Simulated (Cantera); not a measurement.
What does this Cantera script print?

```python
import numpy as np
import cantera as ct

gas_names = """
    O2 F2
""".split()
cond_names = """
    Sr(L) SrF2(s) SrO(s)
""".split()


# ... load() reads the species with a 1 bar reference pressure and builds the phases ...
species = {s.name: s for s in load("nasa_gas.yaml", gas_names) + load("nasa_condensed.yaml", cond_names)}
T = 1150
g = {n: (s.thermo.h(T) - T * s.thermo.s(T)) / (ct.gas_constant * T * np.log(10)) for n, s in species.items()}
valid = cond_names  # the entries whose range holds T


def stable(la, lb):
    # potentials (over RT ln 10) of the two non-metals from log10 p(O2) and log10 p(F2) in bar
    mu = {}
    mu["O"] = (g["O2"] + la) / 2
    mu["F"] = (g["F2"] + lb) / 2
    cost = {}
    for n in valid:
        c = species[n].composition
        cost[n] = (g[n] - sum(c.get(e, 0) * m for e, m in mu.items())) / c["Sr"]
    return min(cost, key=cost.get)


results = []
for lb in [0, -2.5, -5, -7.5, -10, -12.5, -15, -17.5, -20, -22.5, -25, -27.5, -30]:
    row = [stable(la, lb) for la in [-29, -27.3, -25.6, -23.9, -22.2, -20.5, -18.8, -17.1, -15.4, -13.6, -11.9, -10.2, -8.5, -6.8, -5.1, -3.4, -1.7, 0]]
    results.append(row)
    print(f"{lb:6.1f}  " + " ".join(f"{valid.index(n):x}" for n in row))
print("key: " + ", ".join(f"{i:x} {n}" for i, n in enumerate(valid)))
```

Output:

```
   0.0  1 1 1 1 1 1 1 1 1 1 1 1 1 1 1 1 1 1
  -2.5  1 1 1 1 1 1 1 1 1 1 1 1 1 1 1 1 1 1
  -5.0  1 1 1 1 1 1 1 1 1 1 1 1 1 1 1 1 1 1
  -7.5  1 1 1 1 1 1 1 1 1 1 1 1 1 1 1 1 1 1
 -10.0  1 1 1 1 1 1 1 1 1 1 1 1 1 1 1 1 1 1
 -12.5  1 1 1 1 1 1 1 1 1 1 1 1 1 1 1 1 1 1
 -15.0  1 1 1 1 1 1 1 1 1 1 1 1 1 1 1 1 1 1
 -17.5  1 1 1 1 1 1 1 1 1 1 1 1 1 1 1 1 1 1
 -20.0  1 1 1 1 1 1 1 1 1 1 1 1 1 1 1 1 1 1
 -22.5  1 1 1 1 1 1 1 1 1 1 1 1 1 1 1 1 1 1
 -25.0  1 1 1 1 1 1 1 1 1 1 1 1 1 1 1 1 1 2
 -27.5  1 1 1 1 1 1 1 1 1 1 1 1 1 1 2 2 2 2
 -30.0  1 1 1 1 1 1 1 1 1 1 1 2 2 2 2 2 2 2
key: 0 Sr(L), 1 SrF2(s), 2 SrO(s)
```

Standard-state values (1 bar) from the NASA 1993 polynomials, evaluated with Cantera. Not in the tables: the peroxide, oxide halides.
